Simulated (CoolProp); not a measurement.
R1234yf at 336.93 K and 1.19 MPa flows at 1.6 m/s in a round tube of 100 mm bore and 1.5 µm roughness, fully developed (64/Re and Nu = 3.66 if laminar; Colebrook and Gnielinski if turbulent). Each further row changes one setting.

The numbers come from the reference Helmholtz-energy equation of state, Lemmon 2022 in CoolProp.

```csv
case,Reynolds number,Darcy friction factor,pressure drop (Pa/m),heat-transfer coefficient (W/(m² K)),mass flow (kg/h)
as stated,(withheld),(withheld),9.83,179,2730
velocity 3.2 m/s,1340000,(withheld),35.4,323,5460
diameter 200 mm,1340000,0.0113,4.35,159,10900
```

**Question.** Complete the blanks.

**Answer.** 
- as stated, Reynolds number: 672000
- as stated, Darcy friction factor: 0.0127
- velocity 3.2 m/s, Darcy friction factor: 0.0115

Viscosity comes from a separate model (Bell 2016), an estimate that may be off by 10 % or more. Thermal conductivity comes from a separate model (Perkins 2011).
